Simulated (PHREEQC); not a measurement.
0.021 g of hydrous ferric oxide (600 m²/g; 0.2 weak and 0.005 strong sites per Fe, Dzombak-Morel constants, diffuse double layer) in 1 kg of water with 0.1 mol/kgw of an inert sodium salt, at 25 °C; the pH is set by adding NaOH or the inert anion's acid. O2 is buffered at 0.21 atm. CO2 from the air is kept out. Precipitation was switched off in this run.

Base run: PHREEQC, ion-association model, wateq4f.dat. Each further column changes one thing. The table gives surface charge σ (C/m²).

```tsv
pH	base	background salt from 0.1 to 0.01 mol/kgw	oxide from 0.021 to 0.11 g/kgw	2.8e-05 mol/kgw NaAsO2 added
3	0.363	0.324	0.363	0.332
4	0.321	0.216	0.321	0.251
5	0.215	0.113	0.215	0.161
5.5	0.159	0.077	0.159	0.121
6.5	0.074	0.030	0.074	0.059
7.5	0.022	0.008	0.022	0.019
8.5	-0.014	-0.005	-0.014	-0.012
9	-0.034	-0.013	-0.034	-0.030
10	-0.094	-0.040	-0.094	-0.086
11	-0.190	-0.099	-0.190	-0.187
```

The oxide is taken as insoluble; below pH 4 it would dissolve.
